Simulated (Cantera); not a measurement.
A Cantera script and what it prints.

```python
import numpy as np
import cantera as ct

gas_names = """
    C CH CH2 CH3 CH2OH CH3O CH4 CH3OH CN CO CO2 COOH C2 C2H CHCO,ketyl C2H2,acetylene C2H2,vinylidene
    CH2CO,ketene C2H3,vinyl CH3CN CH3CO,acetyl C2H4 C2H4O,ethylen CH3CHO,ethanal CH3COOH (HCOOH)2 C2H5
    C2H6 CH3OCH3 C2H5OH CCN CNC C2N2 C2O C3 C3H3,propargyl C3H4,allene C3H4,propyne C3H4,cyclo-
    C3H5,allyl C3H6,propylene C3H6,cyclo- C3H6O C3H7,n-propyl C3H7,i-propyl C3H8 C3H8O,1propanol
    C3H8O,2propanol C3O2 C4 C4H2 C4H4,1,3-cyclo- C4H6,butadiene C4H6,2-butyne C4H6,cyclo- C4H8,1-butene
    C4H8,cis2-buten C4H8,tr2-butene C4H8,isobutene C4H8,cyclo- (CH3COOH)2 C4H9,n-butyl C4H9,i-butyl
    C4H9,s-butyl C4H9,t-butyl C4H10,isobutane C4H10,n-butane C4N2 C5 C5H6,1,3cyclo- C5H8,cyclo-
    C5H10,1-pentene C5H10,cyclo- C5H11,pentyl C5H11,t-pentyl C5H12,n-pentane C5H12,i-pentane
    CH3C(CH3)2CH3 C6H2 C6H5,phenyl C6H5O,phenoxy C6H6 C6H5OH,phenol C6H10,cyclo- C6H12,1-hexene
    C6H12,cyclo- C6H13,n-hexyl C7H7,benzyl C7H8 C7H8O,cresol C7H14,1-heptene C7H15,n-heptyl
    C7H16,n-heptane C8H8,styrene C8H10,ethylbenz C8H16,1-octene C8H17,n-octyl C8H18,isooctane
    C8H18,n-octane C9H19,n-nonyl C10H8,naphthale C10H21,n-decyl C12H9,o-bipheny C12H10,bipheny H HCN HCO
    HCCN HNC HNCO HNO HNO2 HNO3 HO2 H2 HCHO,formaldehy HCOOH H2O H2O2 N NCO NH NH2 NH3 NH2OH NO NO2 NO3
    N2 N2H2 N2H4 N2O O OH O2 O3 Si SiC SiC2 SiC4H12 SiH SiH2 SiH3 SiH4 SiN SiO SiO2 Si2 Si2C Si2N Si3
""".split()
cond_names = """
    C(gr) C6H6(L) C7H8(L) C8H18(L),n-octa H2O(s) H2O(L) Si(cr) Si(L) SiC(b) SiO2(Lqz) SiO2(hqz) SiO2(L)
    Si2N2O(s) Si3N4(a)
""".split()


def load(file, names, dense=False):
    # The tables refer to 1 bar. Condensed volumes are neglected.
    table = {s.name: s for s in ct.Species.list_from_file(file)}
    out = []
    for n in names:
        d = dict(table[n].input_data)
        d["thermo"] = dict(d["thermo"], **{"reference-pressure": 1e5})
        if dense:
            d["equation-of-state"] = {"model": "constant-volume", "density": "1e6 g/cm^3"}
        out.append(ct.Species.from_dict(d))
    return out


gas = ct.Solution(thermo="ideal-gas", species=load("nasa_gas.yaml", gas_names))
cond = {s.name: ct.Solution(thermo="fixed-stoichiometry", species=[s], name=s.name)
        for s in load("nasa_condensed.yaml", cond_names, dense=True)}
atoms = {
    'HMDSO': {'Si': 2, 'C': 6, 'H': 18, 'O': 1},
    'N2O': {'N': 2, 'O': 1},
    'CO2': {'C': 1, 'O': 2},
}
top_T = {'C(gr)': 4500, 'SiC(b)': 3050, 'Si2N2O(s)': 2100, 'Si3N4(a)': 2400}  # K; cautious upper limits of use, not melting points


def equilibrate(T, P, feed):
    n = {}
    for name, mol in feed.items():
        for a, k in atoms[name].items():
            n[a] = n.get(a, 0.0) + k * mol
    gas.TPX = T, P, n
    mass = sum(n.values()) * gas.mean_molecular_weight
    gas.equilibrate("TP")
    valid = [c for c in cond.values() if c.min_temp <= T <= top_T.get(c.name, c.max_temp)]
    mix = ct.Mixture([(gas, mass / gas.mean_molecular_weight)] + [(c, 0.0) for c in valid])
    mix.T, mix.P = T, P
    mix.equilibrate("TP", solver="vcs", rtol=1e-11, max_steps=5000)
    return mix


results = []
P = 133.322  # Pa
for T in [1373, 1423, 1473, 1523, 1573, 1623, 1673, 1723, 1773, 1823, 1873, 1923, 1973]:
    for m in [0.33, 0.47, 0.67, 0.95, 1.4, 1.9, 2.8, 3.9, 5.6, 8, 11, 16]:
        feed = {'HMDSO': 1, 'N2O': 0.18, 'CO2': m}  # mol
        mix = equilibrate(T, P, feed)
        results.append((T, P, feed, dict(zip(mix.species_names, mix.species_moles))))

for T, P, feed, n in results:
    print(f"{T:7g} {feed['CO2']:10.4g}  " + (" + ".join(c for c in cond_names if n.get(c, 0) > 1e-12) or "gas only"))
```

Output:

```
   1373       0.33  C(gr) + SiC(b)
   1373       0.47  C(gr) + SiC(b)
   1373       0.67  C(gr) + SiC(b)
   1373       0.95  C(gr) + SiC(b)
   1373        1.4  C(gr) + SiC(b)
   1373        1.9  C(gr) + SiC(b)
   1373        2.8  C(gr) + SiC(b)
   1373        3.9  SiC(b) + SiO2(hqz) + Si2N2O(s)
   1373        5.6  SiC(b) + SiO2(hqz) + Si2N2O(s)
   1373          8  SiC(b) + SiO2(hqz) + Si2N2O(s)
   1373         11  SiO2(hqz)
   1373         16  SiO2(hqz)
   1423       0.33  C(gr) + SiC(b)
   1423       0.47  C(gr) + SiC(b)
   1423       0.67  C(gr) + SiC(b)
   1423       0.95  C(gr) + SiC(b)
   1423        1.4  C(gr) + SiC(b)
   1423        1.9  C(gr) + SiC(b)
   1423        2.8  C(gr) + SiC(b)
   1423        3.9  SiC(b) + SiO2(hqz) + Si2N2O(s)
   1423        5.6  SiC(b) + SiO2(hqz) + Si2N2O(s)
   1423          8  SiC(b) + SiO2(hqz) + Si2N2O(s)
   1423         11  SiO2(hqz)
   1423         16  SiO2(hqz)
   1473       0.33  C(gr) + SiC(b)
   1473       0.47  C(gr) + SiC(b)
   1473       0.67  C(gr) + SiC(b)
   1473       0.95  C(gr) + SiC(b)
   1473        1.4  C(gr) + SiC(b)
   1473        1.9  C(gr) + SiC(b)
   1473        2.8  C(gr) + SiC(b)
   1473        3.9  SiC(b) + Si2N2O(s)
   1473        5.6  SiC(b) + SiO2(hqz) + Si2N2O(s)
   1473          8  SiO2(hqz)
   1473         11  SiO2(hqz)
   1473         16  SiO2(hqz)
   1523       0.33  C(gr) + SiC(b)
   1523       0.47  C(gr) + SiC(b)
   1523       0.67  C(gr) + SiC(b)
   1523       0.95  C(gr) + SiC(b)
   1523        1.4  C(gr) + SiC(b)
   1523        1.9  C(gr) + SiC(b)
   1523        2.8  C(gr) + SiC(b)
   1523        3.9  SiC(b)
   1523        5.6  SiC(b)
   1523          8  SiO2(hqz)
   1523         11  SiO2(hqz)
   1523         16  SiO2(hqz)
   1573       0.33  C(gr) + SiC(b)
   1573       0.47  C(gr) + SiC(b)
   1573       0.67  C(gr) + SiC(b)
   1573       0.95  C(gr) + SiC(b)
   1573        1.4  C(gr) + SiC(b)
   1573        1.9  C(gr) + SiC(b)
   1573        2.8  C(gr) + SiC(b)
   1573        3.9  SiC(b)
   1573        5.6  SiC(b)
   1573          8  SiO2(hqz)
   1573         11  SiO2(hqz)
   1573         16  SiO2(hqz)
   1623       0.33  C(gr) + SiC(b)
   1623       0.47  C(gr) + SiC(b)
   1623       0.67  C(gr) + SiC(b)
   1623       0.95  C(gr) + SiC(b)
   1623        1.4  C(gr) + SiC(b)
   1623        1.9  C(gr) + SiC(b)
   1623        2.8  C(gr) + SiC(b)
   1623        3.9  SiC(b)
   1623        5.6  SiC(b)
   1623          8  SiO2(hqz)
   1623         11  SiO2(hqz)
   1623         16  SiO2(hqz)
   1673       0.33  C(gr) + SiC(b)
   1673       0.47  C(gr) + SiC(b)
   1673       0.67  C(gr) + SiC(b)
   1673       0.95  C(gr) + SiC(b)
   1673        1.4  C(gr) + SiC(b)
   1673        1.9  C(gr) + SiC(b)
   1673        2.8  C(gr) + SiC(b)
   1673        3.9  SiC(b)
   1673        5.6  SiC(b)
   1673          8  SiO2(hqz)
   1673         11  SiO2(hqz)
   1673         16  SiO2(hqz)
   1723       0.33  C(gr) + SiC(b)
   1723       0.47  C(gr) + SiC(b)
   1723       0.67  C(gr) + SiC(b)
   1723       0.95  C(gr) + SiC(b)
   1723        1.4  C(gr) + SiC(b)
   1723        1.9  C(gr) + SiC(b)
   1723        2.8  C(gr) + SiC(b)
   1723        3.9  SiC(b)
   1723        5.6  SiC(b)
   1723          8  SiO2(L)
   1723         11  SiO2(L)
   1723         16  SiO2(L)
   1773       0.33  C(gr) + SiC(b)
   1773       0.47  C(gr) + SiC(b)
   1773       0.67  C(gr) + SiC(b)
   1773       0.95  C(gr) + SiC(b)
   1773        1.4  C(gr) + SiC(b)
   1773        1.9  C(gr) + SiC(b)
   1773        2.8  C(gr) + SiC(b)
   1773        3.9  SiC(b)
   1773        5.6  SiC(b)
   1773          8  SiO2(L)
   1773         11  SiO2(L)
   1773         16  SiO2(L)
   1823       0.33  C(gr) + SiC(b)
   1823       0.47  C(gr) + SiC(b)
   1823       0.67  C(gr) + SiC(b)
   1823       0.95  C(gr) + SiC(b)
   1823        1.4  C(gr) + SiC(b)
   1823        1.9  C(gr) + SiC(b)
   1823        2.8  C(gr) + SiC(b)
   1823        3.9  SiC(b)
   1823        5.6  SiC(b)
   1823          8  SiO2(L)
   1823         11  SiO2(L)
   1823         16  SiO2(L)
   1873       0.33  C(gr) + SiC(b)
   1873       0.47  C(gr) + SiC(b)
   1873       0.67  C(gr) + SiC(b)
   1873       0.95  C(gr) + SiC(b)
   1873        1.4  C(gr) + SiC(b)
   1873        1.9  C(gr) + SiC(b)
   1873        2.8  C(gr) + SiC(b)
   1873        3.9  SiC(b)
   1873        5.6  SiC(b)
   1873          8  SiO2(L)
   1873         11  SiO2(L)
   1873         16  SiO2(L)
   1923       0.33  C(gr) + SiC(b)
   1923       0.47  C(gr) + SiC(b)
   1923       0.67  C(gr) + SiC(b)
   1923       0.95  C(gr) + SiC(b)
   1923        1.4  C(gr) + SiC(b)
   1923        1.9  C(gr) + SiC(b)
   1923        2.8  C(gr) + SiC(b)
   1923        3.9  SiC(b)
   1923        5.6  SiC(b)
   1923          8  gas only
   1923         11  SiO2(L)
   1923         16  SiO2(L)
   1973       0.33  C(gr) + SiC(b)
   1973       0.47  C(gr) + SiC(b)
   1973       0.67  C(gr) + SiC(b)
   1973       0.95  C(gr) + SiC(b)
   1973        1.4  C(gr) + SiC(b)
   1973        1.9  C(gr) + SiC(b)
   1973        2.8  C(gr) + SiC(b)
   1973        3.9  SiC(b)
   1973        5.6  SiC(b)
   1973          8  gas only
   1973         11  gas only
   1973         16  SiO2(L)
```

Method: chemical equilibrium by Gibbs-energy minimisation in Cantera with the NASA 1993 tables (ideal gas, pure condensed phases). The feed counts by its element totals alone. Mutual solubility and eutectic melting of coexisting phases are not modelled. The tables hold silica as quartz up to 1696 K and as liquid above; real silica turns to tridymite and cristobalite and melts near 1996 K.
